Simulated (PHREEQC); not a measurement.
Part of a PHREEQC output (ion-association model, wateq4f.dat) (species under 1e-09 mol/kgw left out):

```
Initial solution 1.

-----------------------------Solution composition------------------------------

	Elements           Molality       Moles

	Cl                4.200e-01   4.200e-01
	Cu(2)             2.100e-01   2.100e-01
	S(6)              3.800e-05   3.800e-05

----------------------------Description of solution----------------------------

                                       pH  =   4.001      Charge balance
                                       pe  =   4.000
                        Activity of water  =   0.990
                 Ionic strength (mol/kgw)  =   5.402e-01
                       Mass of water (kg)  =   1.000e+00
                 Total alkalinity (eq/kg)  =  -7.600e-05
                       Temperature (°C)  =  25.00
                  Electrical balance (eq)  =   6.361e-12
 Percent error, 100*(Cat-|An|)/(Cat+|An|)  =   0.00
                               Iterations  =   8
                                  Total H  = 1.110126e+02
                                  Total O  = 5.550642e+01

----------------------------Distribution of species----------------------------

                                               Log       Log       Log    mole V
   Species          Molality    Activity  Molality  Activity     Gamma  cm³/mol

   H+              1.310e-04   9.979e-05    -3.883    -4.001    -0.118      0.00
   H2O             5.551e+01   9.901e-01     1.744    -0.004     0.000     18.07
Cl            4.200e-01
   Cl-             3.736e-01   2.384e-01    -0.428    -0.623    -0.195     (0)
   CuCl+           4.047e-02   2.609e-02    -1.393    -1.584    -0.191     (0)
   CuCl2           2.950e-03   3.340e-03    -2.530    -2.476     0.054     (0)
   CuCl3-          4.384e-06   2.826e-06    -5.358    -5.549    -0.191     (0)
   CuCl4-2         1.614e-08   3.377e-09    -7.792    -8.472    -0.679     (0)
Cu(2)         2.100e-01
   Cu+2            1.665e-01   4.065e-02    -0.779    -1.391    -0.612     (0)
   CuCl+           4.047e-02   2.609e-02    -1.393    -1.584    -0.191     (0)
   CuCl2           2.950e-03   3.340e-03    -2.530    -2.476     0.054     (0)
   Cu2(OH)2+2      2.432e-05   7.117e-06    -4.614    -5.148    -0.534     (0)
   CuSO4           2.252e-05   2.550e-05    -4.647    -4.593     0.054     (0)
   CuOH+           6.256e-06   4.033e-06    -5.204    -5.394    -0.191     (0)
   CuCl3-          4.384e-06   2.826e-06    -5.358    -5.549    -0.191     (0)
   Cu(OH)2         7.382e-08   8.360e-08    -7.132    -7.078     0.054     (0)
   CuCl4-2         1.614e-08   3.377e-09    -7.792    -8.472    -0.679     (0)
S(6)          3.800e-05
   CuSO4           2.252e-05   2.550e-05    -4.647    -4.593     0.054     (0)
   SO4-2           1.543e-05   3.073e-06    -4.812    -5.512    -0.701     (0)
   HSO4-           4.509e-08   2.981e-08    -7.346    -7.526    -0.180     (0)

------------------------------Saturation indices-------------------------------

  Phase               SI** log IAP   log K(298 K,   1 atm)

  Antlerite        -1.99      6.30    8.29  Cu3(OH)4SO4
  Atacamite         1.25      8.59    7.34  Cu2(OH)3Cl
  Brochantite      -2.44     12.90   15.34  Cu4(OH)6SO4
  Chalcanthite     -4.29     -6.93   -2.64  CuSO4:5H2O
  Cu(OH)2          -2.04      6.60    8.64  Cu(OH)2
  CuOCuSO4        -11.83     -0.30   11.53  CuO:CuSO4
  CuSO4            -9.91     -6.90    3.01  CuSO4
  H2(g)           -16.00    -19.15   -3.15  H2
  H2O(g)           -1.51     -0.00    1.51  H2O
  Langite          -3.89     12.90   16.79  Cu4(OH)6SO4:H2O
  Melanothallite   -6.37     -2.64    3.73  CuCl2
  O2(g)           -51.19    -54.09   -2.89  O2
  Tenorite         -1.01      6.61    7.62  CuO

**For a gas, SI = log10(fugacity). Fugacity = pressure * phi / 1 atm.
  For ideal gases, phi = 1.
```

Task: What share of the Cl does its main species hold, and what mean charge does dissolved Cl carry?

Result: Cl- holds 89 % of the Cl; over all its species the charge per Cl is -0.79.

Precipitation was switched off in this run. Examples of supersaturated solids here: Atacamite. Others may be too. Rows of some solids may be left out of the saturation table. The pe isn't typed and stays at its default of 4, so the indices of metals, sulfur and redox gases mean little.
